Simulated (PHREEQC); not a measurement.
Model water analysis in mmol/kgw, 53 °C, pH 7.14, pe 10.2: Na 69.5; K 0.00199; Ca 3.46; Mg 12.5; Cl 59.2; S(6) 21.9; Alkalinity (meq/kgw) 0.422; O(0) (counted as O atoms) 0.336; B 0.0735; Sr 0.0265; Li 0.0214; Br 2.48.

Valence states are taken as typed.

All values are PHREEQC results (ion-association model, wateq4f.dat), not measurements.

| quantity | before | after |
|---|---|---|
| ionic strength (mol/kgw) | 0.112 | 0.112 |
| SO4-2 (mol/kgw) | 0.0136 | 0.0136 |
| MgSO4 (mol/kgw) | 0.00544 | 0.00544 |
| Ca+2 (mol/kgw) | 0.00245 | 0.00245 |
| NaSO4- (mol/kgw) | 0.00184 | 0.00184 |
| SI of Celestite (SrSO4) | -0.75 | -0.75 |
| SI of Gypsum (CaSO4:2H2O) | -0.76 | -0.76 |

Question: What was changed between the two runs?
(A) O(0) from 0.336 to 0.168 mmol/kgw
(B) pH from 7.14 to 6.84 at the same alkalinity
(C) pH from 7.14 to 6.64 at the same alkalinity

Answer: C, pH from 7.14 to 6.64 at the same alkalinity

Precipitation was switched off in this run. Away from 25 °C the constants follow the database's enthalpies or fits; those with neither stay at their 25 °C values.
